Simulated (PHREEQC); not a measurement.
Na3PO4 is added in steps, without added water, to 1 kg of water holding 0.0085 mol/kgw NaAsO2 and 0.082 mol/kgw NH3, at 20 °C. No oxygen is let in. The system is closed to CO2. Solids allowed: Arsenolite. Others were left out.

Base run: PHREEQC, ion-association model, wateq4f.dat. Each further column changes one thing. The table gives pH.

```csv
Na3PO4 added (mol),base,temperature from 20 to 45 °C,temperature from 20 to 60 °C,NH3 from 0.082 to 0.41 mol/kgw,no solid may form
0,11.25,10.52,10.15,11.59,11.25
0.01333,11.91,11.30,10.97,11.96,11.91
0.02667,12.04,11.46,11.16,12.07,12.04
0.04,12.11,11.54,11.25,12.12,12.11
0.05333,12.15,11.60,11.31,12.16,12.15
0.06667,12.18,11.63,11.35,12.19,12.18
0.08,12.21,11.66,11.38,12.22,12.21
0.09333,12.23,11.69,11.41,12.24,12.23
0.1067,12.24,11.71,11.43,12.25,12.24
0.12,12.26,11.72,11.45,12.27,12.26
0.1333,12.28,11.74,11.46,12.28,12.28
0.1467,12.29,11.76,11.48,12.30,12.29
0.16,12.30,11.77,11.49,12.31,12.30
```

The ionic strength passes 0.7 mol/kgw, the rough limit of the ion-association models, in part of: base; temperature from 20 to 45 °C; temperature from 20 to 60 °C; NH3 from 0.082 to 0.41 mol/kgw; no solid may form. H3PO4, which wateq4f.dat lacks, is added to it with the constant of phreeqc.dat. At this temperature some constants are extrapolated from 25 °C, and those without enthalpy data are left unchanged.
